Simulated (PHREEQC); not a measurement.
PHREEQC input (ion-association model, phreeqc.dat):

```
SOLUTION 1
  temp 25
  units mol/kgw
  pH 7 charge
  N(5) 0.44
  Ca 0.22
END
```

Output (species under 1e-10 mol/kgw left out):

```
Initial solution 1.

-----------------------------Solution composition------------------------------

	Elements           Molality       Moles

	Ca                2.200e-01   2.200e-01
	N(5)              4.400e-01   4.400e-01

----------------------------Description of solution----------------------------

                                       pH  =   6.833      Charge balance
                                       pe  =   4.000
    Specific Conductance (µS/cm,  25°C)  = 33570
                        Density (g/cm³)  =   1.02319
                               Volume (L)  =   1.01262
                        Activity of water  =   0.989
                 Ionic strength (mol/kgw)  =   6.600e-01
                       Mass of water (kg)  =   1.000e+00
                 Total alkalinity (eq/kg)  =  -1.204e-11
                       Temperature (°C)  =  25.00
                  Electrical balance (eq)  =   1.557e-11
 Percent error, 100*(Cat-|An|)/(Cat+|An|)  =   0.00
                               Iterations  =   2
                                  Total H  = 1.110124e+02
                                  Total O  = 5.682622e+01

----------------------------Distribution of species----------------------------

                                               Log       Log       Log    mole V
   Species          Molality    Activity  Molality  Activity     Gamma  cm³/mol

   H+              1.943e-07   1.468e-07    -6.711    -6.833    -0.122      0.00
   OH-             1.116e-07   6.817e-08    -6.952    -7.166    -0.214     -2.65
   H2O             5.551e+01   9.888e-01     1.744    -0.005     0.000     18.07
Ca            2.200e-01
   Ca+2            2.200e-01   5.512e-02    -0.658    -1.259    -0.601    -16.71
   CaOH+           8.266e-08   6.162e-08    -7.083    -7.210    -0.128     (0)
N(5)          4.400e-01
   NO3-            4.400e-01   2.590e-01    -0.357    -0.587    -0.230     30.28

------------------------------Saturation indices-------------------------------

  Phase               SI** log IAP   log K(298 K,   1 atm)

  H2(g)           -21.72    -24.82   -3.10  H2
  H2O(g)           -1.51     -0.00    1.50  H2O
  O2(g)           -39.86    -42.76   -2.89  O2

**For a gas, SI = log10(fugacity). Fugacity = pressure * phi / 1 atm.
  For ideal gases, phi = 1.
```

Precipitation was switched off in this run. Species that the database lacks are ignored. Rows of some solids may be left out of the saturation table. The pe isn't typed and stays at its default of 4, so the indices of metals, sulfur and redox gases mean little.
